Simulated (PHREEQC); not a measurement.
PHREEQC input (ion-association model, phreeqc.dat):

```
SOLUTION 1
  temp 25
  units mol/kgw
  pH 7 charge
  F 0.09148
  B 0.00037
  Na 0.00037
  P 0.024
END
```

Output (species under 1e-12 mol/kgw left out):

```
Initial solution 1.

-----------------------------Solution composition------------------------------

	Elements           Molality       Moles

	B                 3.700e-04   3.700e-04
	F                 9.148e-02   9.148e-02
	Na                3.700e-04   3.700e-04
	P                 2.400e-02   2.400e-02

----------------------------Description of solution----------------------------

                                       pH  =   1.873      Charge balance
                                       pe  =   4.000
    Specific Conductance (µS/cm,  25°C)  = 5290
                        Density (g/cm³)  =   0.99916
                               Volume (L)  =   1.00504
                        Activity of water  =   0.998
                 Ionic strength (mol/kgw)  =   1.526e-02
                       Mass of water (kg)  =   1.000e+00
                 Total alkalinity (eq/kg)  =  -1.151e-01
                       Temperature (°C)  =  25.00
                  Electrical balance (eq)  =  -1.038e-13
 Percent error, 100*(Cat-|An|)/(Cat+|An|)  =  -0.00
                               Iterations  =  12
                                  Total H  = 1.111744e+02
                                  Total O  = 5.560222e+01

----------------------------Distribution of species----------------------------

                                               Log       Log       Log    mole V
   Species          Molality    Activity  Molality  Activity     Gamma  cm³/mol

   H+              1.490e-02   1.339e-02    -1.827    -1.873    -0.046      0.00
   H2O             5.551e+01   9.978e-01     1.744    -0.001     0.000     18.07
B             3.700e-04
   BF4-            3.683e-04   3.255e-04    -3.434    -3.488    -0.054     (0)
   BF3OH-          1.637e-06   1.446e-06    -5.786    -5.840    -0.054     (0)
   BF2(OH)2-       2.702e-08   2.388e-08    -7.568    -7.622    -0.054     (0)
   H3BO3           2.454e-09   2.462e-09    -8.610    -8.609     0.002     39.23
   BF(OH)3-        4.566e-12   4.034e-12   -11.341   -11.394    -0.054     (0)
F             9.148e-02
   HF              8.237e-02   8.266e-02    -1.084    -1.083     0.002     12.50
   F-              4.673e-03   4.115e-03    -2.330    -2.386    -0.055     -1.23
   HF2-            1.477e-03   1.305e-03    -2.831    -2.884    -0.054     22.15
   BF4-            3.683e-04   3.255e-04    -3.434    -3.488    -0.054     (0)
   BF3OH-          1.637e-06   1.446e-06    -5.786    -5.840    -0.054     (0)
   NaF             7.715e-07   7.743e-07    -6.113    -6.111     0.002      7.26
   BF2(OH)2-       2.702e-08   2.388e-08    -7.568    -7.622    -0.054     (0)
   BF(OH)3-        4.566e-12   4.034e-12   -11.341   -11.394    -0.054     (0)
Na            3.700e-04
   Na+             3.692e-04   3.270e-04    -3.433    -3.486    -0.053     -1.35
   NaF             7.715e-07   7.743e-07    -6.113    -6.111     0.002      7.26
   NaHPO4-         2.584e-11   2.294e-11   -10.588   -10.639    -0.052     34.58
P             2.400e-02
   H3PO4           1.526e-02   1.531e-02    -1.817    -1.815     0.002     47.41
   H2PO4-          8.745e-03   7.763e-03    -2.058    -2.110    -0.052     33.31
   HPO4-2          5.830e-08   3.599e-08    -7.234    -7.444    -0.210      7.06
   NaHPO4-         2.584e-11   2.294e-11   -10.588   -10.639    -0.052     34.58

------------------------------Saturation indices-------------------------------

  Phase               SI** log IAP   log K(298 K,   1 atm)

  H2(g)           -11.80    -14.90   -3.10  H2
  H2O(g)           -1.50     -0.00    1.50  H2O
  O2(g)           -59.70    -62.59   -2.89  O2

**For a gas, SI = log10(fugacity). Fugacity = pressure * phi / 1 atm.
  For ideal gases, phi = 1.
```

This is a speciation only: nothing precipitates in the calculation. Species that the database lacks are ignored. Real BF4- forms and hydrolyses slowly; the run takes it at equilibrium. Rows of some solids may be left out of the saturation table. The pe isn't typed and stays at its default of 4, so the indices of metals, sulfur and redox gases mean little. The printed conductance leaves out ions that have no diffusion coefficient in the database.
